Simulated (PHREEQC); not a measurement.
PHREEQC input (ion-association model, wateq4f.dat):

```
SOLUTION 1
  temp 25
  units mol/kgw
  pH 7 charge
  F 0.1212
  Na 0.12
  Si 0.0002
END
```

Output (species under 1e-08 mol/kgw left out):

```
Initial solution 1.

-----------------------------Solution composition------------------------------

	Elements           Molality       Moles

	F                 1.212e-01   1.212e-01
	Na                1.200e-01   1.200e-01
	Si                2.000e-04   2.000e-04

----------------------------Description of solution----------------------------

                                       pH  =   5.647      Charge balance
                                       pe  =   4.000
                        Activity of water  =   0.996
                 Ionic strength (mol/kgw)  =   1.159e-01
                       Mass of water (kg)  =   1.000e+00
                 Total alkalinity (eq/kg)  =  -1.200e-03
                       Temperature (°C)  =  25.00
                  Electrical balance (eq)  =  -2.884e-17
 Percent error, 100*(Cat-|An|)/(Cat+|An|)  =  -0.00
                               Iterations  =  17
                                  Total H  = 1.110129e+02
                                  Total O  = 5.550623e+01

----------------------------Distribution of species----------------------------

                                               Log       Log       Log    mole V
   Species          Molality    Activity  Molality  Activity     Gamma  cm³/mol

   H+              2.751e-06   2.254e-06    -5.561    -5.647    -0.087      0.00
   H2O             5.551e+01   9.960e-01     1.744    -0.002     0.000     18.07
F             1.212e-01
   F-              1.151e-01   8.639e-02    -0.939    -1.064    -0.125     (0)
   NaF             4.333e-03   4.451e-03    -2.363    -2.352     0.012     (0)
   HF              2.844e-04   2.920e-04    -3.546    -3.535     0.012     (0)
   SiF6-2          1.959e-04   7.023e-05    -3.708    -4.153    -0.445     (0)
   HF2-            1.290e-04   9.681e-05    -3.889    -4.014    -0.125     (0)
   H2F2            2.164e-07   2.223e-07    -6.665    -6.653     0.012     (0)
Na            1.200e-01
   Na+             1.157e-01   8.952e-02    -0.937    -1.048    -0.111     (0)
   NaF             4.333e-03   4.451e-03    -2.363    -2.352     0.012     (0)
Si            2.000e-04
   SiF6-2          1.959e-04   7.023e-05    -3.708    -4.153    -0.445     (0)
   H4SiO4          4.142e-06   4.254e-06    -5.383    -5.371     0.012     (0)

------------------------------Saturation indices-------------------------------

  Phase               SI** log IAP   log K(298 K,   1 atm)

  Chalcedony       -1.82     -5.37   -3.55  SiO2
  Cristobalite     -1.78     -5.37   -3.59  SiO2
  H2(g)           -19.29    -22.44   -3.15  H2
  H2O(g)           -1.51     -0.00    1.51  H2O
  O2(g)           -44.60    -47.50   -2.89  O2
  Quartz           -1.39     -5.37   -3.98  SiO2
  Silicagel        -2.35     -5.37   -3.02  SiO2
  SiO2(a)          -2.66     -5.37   -2.71  SiO2

**For a gas, SI = log10(fugacity). Fugacity = pressure * phi / 1 atm.
  For ideal gases, phi = 1.
```

Precipitation was switched off in this run. SiF6-2 is the database's only silicon fluoride. Rows of some solids may be left out of the saturation table. The pe isn't typed and stays at its default of 4, so the indices of metals, sulfur and redox gases mean little.
